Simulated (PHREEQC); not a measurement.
Dissolve 0.068 mol/kgw NH4HF2, 0.0002 mol/kgw (NH4)2SiF6, 0.00064 mol/kgw H3AsO4 and 6.5e-05 mol/kgw HCl at 25 °C. It is in equilibrium with CO2 at log p = -3.4 (atm). Otherwise closed; pH follows from the charge balance.

All values are PHREEQC results (ion-association model, wateq4f.dat), not measurements.

Each row changes one thing in this solution. No solid was allowed to form.

```tsv
case	pH	ionic strength (mol/kgw)	F- (mol/kgw)	HF (mol/kgw)	HF2- (mol/kgw)	H2F2 (mol/kgw)	SI of Quartz (SiO2)
as made	3.16	0.0694	0.0578	0.0461	0.0104	0.00564	-9.57
(NH4)2SiF6 replaced by Na2SiF6 at the same molality	3.16	0.0694	0.0578	0.0461	0.0104	0.00564	-9.57
H3AsO4 from 0.00064 to 0.000704 mol/kgw	3.16	0.0694	0.0577	0.0462	0.0104	0.00565	-9.57
H3AsO4 from 0.00064 to 0.00128 mol/kgw	3.16	0.0694	0.0572	0.0465	0.0104	0.00573	-9.58
diluted 5-fold with water	3.19	0.0144	0.0136	0.0117	0.000611	0.000357	-6.53
HCl from 6.5e-05 to 0.000325 mol/kgw	3.16	0.0694	0.0575	0.0463	0.0104	0.00568	-9.58
diluted 100-fold with water	3.55	0.000978	0.000969	0.000399	1.48e-6	4.14e-7	-1.72
```

Complexes and solids missing from the database can't appear. wateq4f.dat counts part of the HF as a dimer, H2F2, which phreeqc.dat doesn't know; its constant is uncertain. SiF6-2 is the database's only silicon fluoride.
